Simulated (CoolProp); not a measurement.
Model: reference Helmholtz-energy equation of state, Akasaka 2012, in CoolProp.

### Question
For CF3OCH3 (HFE-143m), give the phase and the cp (kJ/(kg K)), cv (kJ/(kg K)), speed of sound (m/s) at 111.45 °C and 24.3 kPa; 111.45 °C and 432 kPa; 111.45 °C and 887 kPa.

### Answer
- 111.45 °C and 24.3 kPa: gas; cp 1.07, cv 0.981, speed of sound 186
- 111.45 °C and 432 kPa: gas; cp 1.10, cv 0.993, speed of sound 180
- 111.45 °C and 887 kPa: gas; cp 1.14, cv 1.01, speed of sound 173
